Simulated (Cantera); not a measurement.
An isothermal, constant-pressure homogeneous reactor starts with C₂H₄ : O₂ : N₂ = 0.0027 : 0.0055 : 1 (molar parts), equivalence ratio 1.5, at 1023 K and 0.987 atm.

Computed with Cantera and GRI-Mech 3.0 (53 species, 325 reactions). GRI-Mech 3.0 was tuned for natural gas; its chemistry of ethylene as a main component is partial and can be far from experiment.

Question: Predict: x(C₂H₄) at 3.00 s; x(O₂) at 3.00 s; x(N₂O) at 3.00 s; x(H) at 3.00 s; x(CO₂) at 3.00 s.

Answer: 
```json
{
 "x(C₂H₄) at 3.00 s": "5.33e-6 (gas-phase equilibrium <1e-12)",
 "x(O₂) at 3.00 s": "0.000204 (gas-phase equilibrium <1e-12)",
 "x(N₂O) at 3.00 s": "8.95e-9 (gas-phase equilibrium <1e-12)",
 "x(H) at 3.00 s": "3.37e-7 (gas-phase equilibrium 2.19e-10)",
 "x(CO₂) at 3.00 s": "0.00112 (gas-phase equilibrium 0.00295)"
}
```
